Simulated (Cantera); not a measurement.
**Formation from one mole of I₂**

Cantera with NASA thermochemical tables; ideal gases at 1 bar, condensed phases pure. Values are per mole of reaction as written; species without (g) are pure solids or liquids, kept so even where they would boil at 1 bar.

Pb + I₂(g) ⇌ PbI₂(g)

| T (K) | ΔH° (kJ) | ΔS° (J/K) | ΔG° (kJ) | log10 K | condensed phases |
|---|---|---|---|---|---|
| 300 | -65.6 | 34.0 | -75.8 | 13.20 | Pb(s) |
| 773 | -74.5 | 18.3 | -88.6 | 5.99 | Pb(l) |
| 848 | -75.2 | 17.4 | -89.9 | 5.54 | Pb(l) |
| 923 | -75.9 | 16.6 | -91.2 | 5.16 | Pb(l) |
| 998 | -76.6 | 15.8 | -92.4 | 4.84 | Pb(l) |
| 1073 | -77.3 | 15.2 | -93.6 | 4.56 | Pb(l) |
| 1148 | -78.0 | 14.6 | -94.7 | 4.31 | Pb(l) |
| 1223 | -78.7 | 14.0 | -95.8 | 4.09 | Pb(l) |

2 Na + I₂(g) ⇌ 2 NaI

```json
[
 {"T (K)": "300", "ΔH° (kJ)": "-638.1", "ΔS° (J/K)": "-166.2", "ΔG° (kJ)": "-588.3", "log10 K": "102.42", "condensed phases": "Na(s), NaI(s)"},
 {"T (K)": "773", "ΔH° (kJ)": "-637.1", "ΔS° (J/K)": "-168.8", "ΔG° (kJ)": "-506.7", "log10 K": "34.24", "condensed phases": "Na(l), NaI(s)"},
 {"T (K)": "848", "ΔH° (kJ)": "-635.5", "ΔS° (J/K)": "-166.8", "ΔG° (kJ)": "-494.1", "log10 K": "30.43", "condensed phases": "Na(l), NaI(s)"},
 {"T (K)": "923", "ΔH° (kJ)": "-633.8", "ΔS° (J/K)": "-164.8", "ΔG° (kJ)": "-481.6", "log10 K": "27.26", "condensed phases": "Na(l), NaI(s)"},
 {"T (K)": "998", "ΔH° (kJ)": "-584.1", "ΔS° (J/K)": "-111.7", "ΔG° (kJ)": "-472.7", "log10 K": "24.74", "condensed phases": "Na(l), NaI(l)"},
 {"T (K)": "1073", "ΔH° (kJ)": "-581.6", "ΔS° (J/K)": "-109.2", "ΔG° (kJ)": "-464.4", "log10 K": "22.61", "condensed phases": "Na(l), NaI(l)"},
 {"T (K)": "1148", "ΔH° (kJ)": "-579.1", "ΔS° (J/K)": "-107.0", "ΔG° (kJ)": "-456.3", "log10 K": "20.76", "condensed phases": "Na(l), NaI(l)"},
 {"T (K)": "1223", "ΔH° (kJ)": "-576.6", "ΔS° (J/K)": "-104.9", "ΔG° (kJ)": "-448.3", "log10 K": "19.15", "condensed phases": "Na(l), NaI(l)"}
]
```

H₂(g) + I₂(g) ⇌ 2 HI(g)

```csv
T (K),ΔH° (kJ),ΔS° (J/K),ΔG° (kJ),log10 K
300,-9.7,21.8,-16.2,2.83
773,-12.8,15.3,-24.6,1.66
848,-13.1,14.9,-25.8,1.59
923,-13.3,14.7,-26.9,1.52
998,-13.5,14.5,-28.0,1.46
1073,-13.6,14.4,-29.0,1.41
1148,-13.8,14.2,-30.1,1.37
1223,-13.9,14.2,-31.2,1.33
```

0.6667 Al + I₂(g) ⇌ 0.6667 AlI₃(g)

```csv
T (K),ΔH° (kJ),ΔS° (J/K),ΔG° (kJ),log10 K,condensed phases
300,-191.3,-30.5,-182.1,31.71,Al(s)
773,-192.2,-32.2,-167.3,11.31,Al(s)
848,-192.5,-32.6,-164.9,10.16,Al(s)
923,-192.9,-33.0,-162.4,9.19,Al(s)
998,-200.4,-41.0,-159.4,8.34,Al(l)
1073,-200.7,-41.3,-156.3,7.61,Al(l)
1148,-201.0,-41.6,-153.2,6.97,Al(l)
1223,-201.4,-41.9,-150.1,6.41,Al(l)
```
